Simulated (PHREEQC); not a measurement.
PHREEQC input (ion-association model, wateq4f.dat):

```
SOLUTION_SPECIES
  PO4-3 + 3H+ = H3PO4  # constants of phreeqc.dat
    -log_k 21.721
    -delta_h -10.1 kJ
SOLUTION 1
  temp 70
  units mmol/kgw
  pH 7 charge
  F 3.859
  Na 0.087
  Si 0.012
  N(-3) 0.024
  P 0.0046
END
```

Output (species under 1e-10 mol/kgw left out):

```
Initial solution 1.

-----------------------------Solution composition------------------------------

	Elements           Molality       Moles

	F                 3.859e-03   3.859e-03
	N(-3)             2.400e-05   2.400e-05
	Na                8.700e-05   8.700e-05
	P                 4.600e-06   4.600e-06
	Si                1.200e-05   1.200e-05

----------------------------Description of solution----------------------------

                                       pH  =   3.072      Charge balance
                                       pe  =   4.000
                        Activity of water  =   1.000
                 Ionic strength (mol/kgw)  =   9.898e-04
                       Mass of water (kg)  =   1.000e+00
                 Total alkalinity (eq/kg)  =  -3.753e-03
                       Temperature (°C)  =  70.00
                  Electrical balance (eq)  =   6.625e-19
 Percent error, 100*(Cat-|An|)/(Cat+|An|)  =   0.00
                               Iterations  =   9
                                  Total H  = 1.110163e+02
                                  Total O  = 5.550628e+01

----------------------------Distribution of species----------------------------

                                               Log       Log       Log    mole V
   Species          Molality    Activity  Molality  Activity     Gamma  cm³/mol

   H+              8.786e-04   8.468e-04    -3.056    -3.072    -0.016      0.00
   OH-             1.893e-10   1.820e-10    -9.723    -9.740    -0.017     (0)
   H2O             5.551e+01   9.999e-01     1.744    -0.000     0.000     18.43
F             3.859e-03
   HF              2.853e-03   2.854e-03    -2.545    -2.545     0.000     (0)
   F-              9.732e-04   9.360e-04    -3.012    -3.029    -0.017     (0)
   HF2-            1.215e-05   1.169e-05    -4.915    -4.932    -0.017     (0)
   H2F2            3.681e-06   3.682e-06    -5.434    -5.434     0.000     (0)
   SiF6-2          1.971e-07   1.690e-07    -6.705    -6.772    -0.067     (0)
   NaF             4.505e-08   4.506e-08    -7.346    -7.346     0.000     (0)
N(-3)         2.400e-05
   NH4+            2.400e-05   2.309e-05    -4.620    -4.637    -0.017     (0)
   NH3             2.418e-10   2.418e-10    -9.616    -9.616     0.000     (0)
Na            8.700e-05
   Na+             8.695e-05   8.366e-05    -4.061    -4.077    -0.017     (0)
   NaF             4.505e-08   4.506e-08    -7.346    -7.346     0.000     (0)
P             4.600e-06
   H2PO4-          3.861e-06   3.716e-06    -5.413    -5.430    -0.017     (0)
   H3PO4           7.383e-07   7.385e-07    -6.132    -6.132     0.000     (0)
   HPO4-2          3.956e-10   3.392e-10    -9.403    -9.469    -0.067     (0)
Si            1.200e-05
   H4SiO4          1.180e-05   1.181e-05    -4.928    -4.928     0.000     (0)
   SiF6-2          1.971e-07   1.690e-07    -6.705    -6.772    -0.067     (0)

------------------------------Saturation indices-------------------------------

  Phase               SI** log IAP   log K(343 K,   1 atm)

  Chalcedony       -1.83     -4.93   -3.10  SiO2
  Cristobalite     -1.87     -4.93   -3.06  SiO2
  H2(g)           -14.14    -17.46   -3.32  H2
  H2O(g)           -0.50     -0.00    0.50  H2O
  NH3(g)          -10.60     -9.62    0.98  NH3
  O2(g)           -41.75    -44.83   -3.09  O2
  Quartz           -1.52     -4.93   -3.40  SiO2
  Silicagel        -2.34     -4.93   -2.59  SiO2
  SiO2(a)          -2.54     -4.93   -2.39  SiO2

**For a gas, SI = log10(fugacity). Fugacity = pressure * phi / 1 atm.
  For ideal gases, phi = 1.
```

No solid was allowed to form. Species that the database lacks are ignored. H3PO4, which wateq4f.dat lacks, is added to it with the constant of phreeqc.dat. At this temperature some constants are extrapolated from 25 °C, and those without enthalpy data are left unchanged. SiF6-2 is the database's only silicon fluoride. Rows of some solids may be left out of the saturation table. The pe isn't typed and stays at its default of 4, so the indices of metals, sulfur and redox gases mean little. Solids whose constants lack an enthalpy keep their 25 °C log K in the table.
